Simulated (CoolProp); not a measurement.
The fluid at 386.28 K and 0.0422 MPa is throttled through a valve to 0.0125 MPa with no heat exchange. The same conditions are run with several fluids, on thermodynamics alone (safety and materials aside).

The numbers come from the reference Helmholtz-energy equation of state of each fluid (ethylbenzene: Zhou 2012; 1-butene: Lemmon 2005; R114: Platzer 1990; neopentane: Lemmon 2006; R1336mzz(E): Akasaka 2023) in CoolProp. The equations of Platzer and Polt are older, rougher fits.

| fluid | temperature change (K) | final density (kg/m³) |
|---|---|---|
| ethylbenzene | -1.1 | 0.417 |
| 1-butene | -0.3 | 0.219 |
| R114 | -0.3 | 0.667 |
| neopentane | -0.3 | 0.282 |
| R1336mzz(E) | -0.4 | 0.640 |
